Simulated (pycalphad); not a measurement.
All values are pycalphad results on the COST 507 light-alloy database (1999) (1 atm), not direct measurements. The database dates from 1999; later assessments differ in places, in temperatures and in the compounds included. Phase fractions are per mole of atoms. Kinetics are ignored, which matters at the lower temperatures.

Give the equilibrium state of Si-1.5Mn (at.%) at 1450 K.

diamond (Si), fraction 0.951, with no Mn at.%; liquid, fraction 0.049, with 30.6 Mn at.%.

Give the equilibrium state of Si-1.5Mn (at.%) at 625 K.

diamond (Si), fraction 0.959, with no Mn at.%; MN11SI19, fraction 0.041, with 36.7 Mn at.%.

Database names, with the compositions (at.%) that they take in these runs: MN11SI19: Si 63 Mn 37. An entry "none" or "no" means that the model of the phase leaves that element out.
